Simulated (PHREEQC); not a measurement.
PHREEQC input (ion-association model, phreeqc.dat):

```
SOLUTION 1
  temp 25
  units mmol/kgw
  pH 7 charge
  Si 0.4
END
```

Output:

```
Initial solution 1.

-----------------------------Solution composition------------------------------

	Elements           Molality       Moles

	Si                4.000e-04   4.000e-04

----------------------------Description of solution----------------------------

                                       pH  =   6.580      Charge balance
                                       pe  =   4.000
    Specific Conductance (µS/cm,  25°C)  = 0
                        Density (g/cm³)  =   0.99706
                               Volume (L)  =   1.00299
                        Activity of water  =   1.000
                 Ionic strength (mol/kgw)  =   2.630e-07
                       Mass of water (kg)  =   1.000e+00
                 Total alkalinity (eq/kg)  =  -2.870e-18
                       Temperature (°C)  =  25.00
                  Electrical balance (eq)  =   2.870e-18
 Percent error, 100*(Cat-|An|)/(Cat+|An|)  =   0.00
                               Iterations  =   4
                                  Total H  = 1.110140e+02
                                  Total O  = 5.550782e+01

----------------------------Distribution of species----------------------------

                                               Log       Log       Log    mole V
   Species          Molality    Activity  Molality  Activity     Gamma  cm³/mol

   H+              2.630e-07   2.628e-07    -6.580    -6.580    -0.000      0.00
   OH-             3.854e-08   3.851e-08    -7.414    -7.414    -0.000     -4.14
   H2O             5.551e+01   1.000e+00     1.744    -0.000     0.000     18.07
H(0)          9.779e-25
   H2              4.890e-25   4.890e-25   -24.311   -24.311     0.000     28.61
O(0)          0.000e+00
   O2              0.000e+00   0.000e+00   -43.759   -43.759     0.000     30.40
Si            4.000e-04
   H4SiO4          3.998e-04   3.998e-04    -3.398    -3.398     0.000     52.08
   H3SiO4-         2.244e-07   2.243e-07    -6.649    -6.649    -0.000     27.94
   H2SiO4-2        5.819e-14   5.805e-14   -13.235   -13.236    -0.001     (0)

------------------------------Saturation indices-------------------------------

  Phase               SI** log IAP   log K(298 K,   1 atm)

  Chalcedony        0.15     -3.40   -3.55  SiO2
  H2(g)           -21.21    -24.31   -3.10  H2
  H2O(g)           -1.50     -0.00    1.50  H2O
  O2(g)           -40.87    -43.76   -2.89  O2
  Quartz            0.58     -3.40   -3.98  SiO2
  SiO2(a)          -0.69     -3.40   -2.71  SiO2

**For a gas, SI = log10(fugacity). Fugacity = pressure * phi / 1 atm.
  For ideal gases, phi = 1.
```

Precipitation was switched off in this run. The solution is supersaturated, for example in Quartz (slow to form), Chalcedony (slow to form), so a real one may precipitate; this is no full list. Rows of some solids may be left out of the saturation table. The pe isn't typed and stays at its default of 4, so the indices of metals, sulfur and redox gases mean little. The printed conductance leaves out ions that have no diffusion coefficient in the database.
